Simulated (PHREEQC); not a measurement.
PHREEQC input (ion-association model, phreeqc.dat):

```
SOLUTION 1
  temp 25
  units mmol/kgw
  pH 2.5
  pe 10.5
  Na 4.26
  K 0.183
  Ca 0.99
  Mg 1.14
  Cl 3.45 charge
  S(6) 5.96
  Br 0.0114
END
```

Output (species under 1e-08 mol/kgw left out):

```
Initial solution 1.

-----------------------------Solution composition------------------------------

	Elements           Molality       Moles

	Br                1.140e-05   1.140e-05
	Ca                9.900e-04   9.900e-04
	Cl                1.243e-03   1.243e-03  Charge balance
	K                 1.830e-04   1.830e-04
	Mg                1.140e-03   1.140e-03
	Na                4.260e-03   4.260e-03
	S(6)              5.960e-03   5.960e-03

----------------------------Description of solution----------------------------

                                       pH  =   2.500
                                       pe  =  10.500
    Specific Conductance (µS/cm,  25°C)  = 2209
                        Density (g/cm³)  =   0.99774
                               Volume (L)  =   1.00306
                        Activity of water  =   1.000
                 Ionic strength (mol/kgw)  =   1.712e-02
                       Mass of water (kg)  =   1.000e+00
                 Total alkalinity (eq/kg)  =  -4.471e-03
                       Temperature (°C)  =  25.00
                  Electrical balance (eq)  =  -3.490e-15
 Percent error, 100*(Cat-|An|)/(Cat+|An|)  =  -0.00
                               Iterations  =   7
                                  Total H  = 1.110169e+02
                                  Total O  = 5.553006e+01

----------------------------Distribution of species----------------------------

                                               Log       Log       Log    mole V
   Species          Molality    Activity  Molality  Activity     Gamma  cm³/mol

   H+              3.533e-03   3.162e-03    -2.452    -2.500    -0.048      0.00
   H2O             5.551e+01   9.997e-01     1.744    -0.000     0.000     18.07
Br            1.140e-05
   Br-             1.140e-05   9.949e-06    -4.943    -5.002    -0.059     24.65
Ca            9.900e-04
   Ca+2            7.655e-04   4.645e-04    -3.116    -3.333    -0.217    -17.84
   CaSO4           2.193e-04   2.202e-04    -3.659    -3.657     0.002      7.50
   CaHSO4+         5.212e-06   4.577e-06    -5.283    -5.339    -0.056     (0)
Cl            1.243e-03
   Cl-             1.243e-03   1.089e-03    -2.906    -2.963    -0.057     18.17
K             1.830e-04
   K+              1.797e-04   1.573e-04    -3.746    -3.803    -0.058      9.09
   KSO4-           3.337e-06   2.946e-06    -5.477    -5.531    -0.054     34.20
Mg            1.140e-03
   Mg+2            8.251e-04   5.059e-04    -3.083    -3.296    -0.212    -21.53
   MgSO4           3.149e-04   3.161e-04    -3.502    -3.500     0.002      5.84
Na            4.260e-03
   Na+             4.204e-03   3.701e-03    -2.376    -2.432    -0.055     -1.34
   NaSO4-          5.601e-05   4.944e-05    -4.252    -4.306    -0.054     14.60
S(6)          5.960e-03
   SO4-2           4.428e-03   2.666e-03    -2.354    -2.574    -0.220     14.89
   HSO4-           9.332e-04   8.196e-04    -3.030    -3.086    -0.056     40.37
   MgSO4           3.149e-04   3.161e-04    -3.502    -3.500     0.002      5.84
   CaSO4           2.193e-04   2.202e-04    -3.659    -3.657     0.002      7.50
   NaSO4-          5.601e-05   4.944e-05    -4.252    -4.306    -0.054     14.60
   CaHSO4+         5.212e-06   4.577e-06    -5.283    -5.339    -0.056     (0)
   KSO4-           3.337e-06   2.946e-06    -5.477    -5.531    -0.054     34.20

------------------------------Saturation indices-------------------------------

  Phase               SI** log IAP   log K(298 K,   1 atm)

  Gypsum           -1.33     -5.91   -4.58  CaSO4:2H2O
  H2(g)           -26.05    -29.15   -3.10  H2
  H2O(g)           -1.50     -0.00    1.50  H2O
  Halite           -6.96     -5.39    1.57  NaCl
  O2(g)           -31.19    -34.08   -2.89  O2
  Sylvite          -7.67     -6.77    0.90  KCl

**For a gas, SI = log10(fugacity). Fugacity = pressure * phi / 1 atm.
  For ideal gases, phi = 1.
```

This is a speciation only: nothing precipitates in the calculation. Species that the database lacks are ignored. Rows of some solids may be left out of the saturation table.
